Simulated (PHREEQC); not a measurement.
Part of a PHREEQC output (Pitzer model, pitzer.dat) (species under 1e-09 mol/kgw left out):

```
Initial solution 1.

-----------------------------Solution composition------------------------------

	Elements           Molality       Moles

	Cl                1.200e-01   1.200e-01
	Mg                1.500e-01   1.500e-01
	Na                1.200e-01   1.200e-01
	S(6)              2.320e-01   2.320e-01

----------------------------Description of solution----------------------------

                                       pH  =   1.284      Charge balance
                                       pe  =   4.000
    Specific Conductance (µS/cm,  25°C)  = 47466
                        Density (g/cm³)  =   1.02447
                               Volume (L)  =   1.00844
                        Activity of water  =   0.990
                 Ionic strength (mol/kgw)  =   7.895e-01
                       Mass of water (kg)  =   1.000e+00
                 Total alkalinity (eq/kg)  =  -1.640e-01
                       Temperature (°C)  =  25.00
                  Electrical balance (eq)  =  -8.031e-13
 Percent error, 100*(Cat-|An|)/(Cat+|An|)  =  -0.00
                               Iterations  =  19
                         Gamma iterations  =   4
                      Osmotic coefficient  =   0.77949
                         Density of water  =   0.99704
                                  Total H  = 1.111764e+02
                                  Total O  = 5.643422e+01

----------------------------Distribution of species----------------------------

                                                    MacInnes  MacInnes
                                MacInnes       Log       Log       Log    mole V
   Species          Molality    Activity  Molality  Activity     Gamma  cm³/mol

   H+              7.574e-02   5.206e-02    -1.121    -1.284    -0.163      0.00
   H2O             5.551e+01   9.902e-01     1.744    -0.004     0.000     18.07
Cl            1.200e-01
   Cl-             1.200e-01   7.424e-02    -0.921    -1.129    -0.209     18.85
Mg            1.500e-01
   Mg+2            1.500e-01   2.974e-02    -0.824    -1.527    -0.703    -20.33
Na            1.200e-01
   Na+             1.200e-01   8.359e-02    -0.921    -1.078    -0.157     -0.43
S(6)          2.320e-01
   SO4-2           1.437e-01   1.163e-02    -0.842    -1.934    -1.092     18.70
   HSO4-           8.826e-02   5.769e-02    -1.054    -1.239    -0.185     41.02

------------------------------Saturation indices-------------------------------

  Phase               SI** log IAP   log K(298 K,   1 atm)

  Bischofite       -8.40     -3.81    4.59  MgCl2:6H2O
  Brucite         -16.08    -26.96  -10.88  Mg(OH)2
  Epsomite         -1.64     -3.49   -1.85  MgSO4:7H2O
  H2O(g)           -1.51     -0.00    1.50  H2O
  Halite           -3.79     -2.21    1.58  NaCl
  Hexahydrite      -1.92     -3.49   -1.57  MgSO4:6H2O
  Kieserite        -3.20     -3.47   -0.27  MgSO4:H2O
  Leonhardite      -2.59     -3.48   -0.89  MgSO4:4H2O
  MgCl2_2H2O      -18.35     -3.79   14.56  MgCl2:2H2O
  MgCl2_4H2O      -10.78     -3.80    6.98  MgCl2:4H2O
  Mirabilite       -2.89     -4.13   -1.24  Na2SO4:10H2O
  Pentahydrite     -2.20     -3.48   -1.28  MgSO4:5H2O
  Thenardite       -3.79     -4.09   -0.30  Na2SO4

**For a gas, SI = log10(fugacity). Fugacity = pressure * phi / 1 atm.
  For ideal gases, phi = 1.
```

Question: What share of the S does its main species hold, and what mean charge does dissolved S carry?

Answer: SO4-2 holds 62 % of the S; over all its species the charge per S is -1.62.

Precipitation was switched off in this run. Rows of some solids may be left out of the saturation table. The pe isn't typed and stays at its default of 4, so the indices of metals, sulfur and redox gases mean little.
